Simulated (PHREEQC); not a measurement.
PHREEQC input (ion-association model, wateq4f.dat):

```
SOLUTION_SPECIES
  PO4-3 + 3H+ = H3PO4  # constants of phreeqc.dat
    -log_k 21.721
    -delta_h -10.1 kJ
SOLUTION 1
  temp 25
  units mmol/kgw
  pH 7 charge
  P 10.098
  Na 10
  K 0.196
END
```

Output (species under 1e-12 mol/kgw left out):

```
Initial solution 1.

-----------------------------Solution composition------------------------------

	Elements           Molality       Moles

	K                 1.960e-04   1.960e-04
	Na                1.000e-02   1.000e-02
	P                 1.010e-02   1.010e-02

----------------------------Description of solution----------------------------

                                       pH  =   5.133      Charge balance
                                       pe  =   4.000
                        Activity of water  =   1.000
                 Ionic strength (mol/kgw)  =   1.032e-02
                       Mass of water (kg)  =   1.000e+00
                 Total alkalinity (eq/kg)  =   9.800e-05
                       Temperature (°C)  =  25.00
                  Electrical balance (eq)  =  -3.231e-13
 Percent error, 100*(Cat-|An|)/(Cat+|An|)  =  -0.00
                               Iterations  =   9
                                  Total H  = 1.110325e+02
                                  Total O  = 5.554661e+01

----------------------------Distribution of species----------------------------

                                               Log       Log       Log    mole V
   Species          Molality    Activity  Molality  Activity     Gamma  cm³/mol

   H+              8.076e-06   7.368e-06    -5.093    -5.133    -0.040      0.00
   OH-             1.511e-09   1.358e-09    -8.821    -8.867    -0.046     (0)
   H2O             5.551e+01   9.997e-01     1.744    -0.000     0.000     18.07
K             1.960e-04
   K+              1.960e-04   1.762e-04    -3.708    -3.754    -0.046     (0)
   KHPO4-          2.887e-08   2.609e-08    -7.540    -7.583    -0.044     (0)
Na            1.000e-02
   Na+             9.999e-03   9.016e-03    -2.000    -2.045    -0.045     (0)
   NaHPO4-         1.477e-06   1.335e-06    -5.831    -5.874    -0.044     (0)
P             1.010e-02
   H2PO4-          9.972e-03   9.014e-03    -2.001    -2.045    -0.044     (0)
   HPO4-2          1.143e-04   7.595e-05    -3.942    -4.119    -0.178     (0)
   H3PO4           9.755e-06   9.778e-06    -5.011    -5.010     0.001     (0)
   NaHPO4-         1.477e-06   1.335e-06    -5.831    -5.874    -0.044     (0)
   KHPO4-          2.887e-08   2.609e-08    -7.540    -7.583    -0.044     (0)
   PO4-3           1.166e-11   4.647e-12   -10.933   -11.333    -0.400     (0)

------------------------------Saturation indices-------------------------------

  Phase               SI** log IAP   log K(298 K,   1 atm)

  H2(g)           -18.27    -21.42   -3.15  H2
  H2O(g)           -1.51     -0.00    1.51  H2O
  O2(g)           -46.66    -49.55   -2.89  O2

**For a gas, SI = log10(fugacity). Fugacity = pressure * phi / 1 atm.
  For ideal gases, phi = 1.
```

This is a speciation only: nothing precipitates in the calculation. Species that the database lacks are ignored. H3PO4, which wateq4f.dat lacks, is added to it with the constant of phreeqc.dat. Rows of some solids may be left out of the saturation table. The pe isn't typed and stays at its default of 4, so the indices of metals, sulfur and redox gases mean little.
